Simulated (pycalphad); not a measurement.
**Phase fractions of Zr-33.06Si (wt.%)**

CALPHAD calculation (pycalphad, COST 507 light-alloy database (1999)), 1 atm. These are 1990s assessments: newer ones move some temperatures and phases. Amounts are mole fractions of atoms. Diffusion is slow at the low end, where real alloys seldom reach equilibrium.

| T (°C) | liquid | SIZR | SI2ZR |
|---|---|---|---|
| 2177 | 1.000 | - | - |
| 2077 | 0.744 | 0.256 | - |
| 1977 | 0.558 | 0.442 | - |
| 1877 | 0.464 | 0.536 | - |
| 1777 | 0.407 | 0.593 | - |
| 1677 | 0.367 | 0.633 | - |
| 1577 | - | 0.304 | 0.696 |
| 1477 | - | 0.304 | 0.696 |
| 1377 | - | 0.304 | 0.696 |
| 1277 | - | 0.304 | 0.696 |
| 1177 | - | 0.304 | 0.696 |
| 1077 | - | 0.304 | 0.696 |
| 977 | - | 0.304 | 0.696 |
| 877 | - | 0.304 | 0.696 |
| 777 | - | 0.304 | 0.696 |
| 677 | - | 0.304 | 0.696 |
| 577 | - | 0.304 | 0.696 |
| 477 | - | 0.304 | 0.696 |
| 377 | - | 0.304 | 0.696 |
| 277 | - | 0.304 | 0.696 |

Database names, with the compositions (at.%) that they take in these runs: SIZR: Zr 50 Si 50; SI2ZR: Si 67 Zr 33.
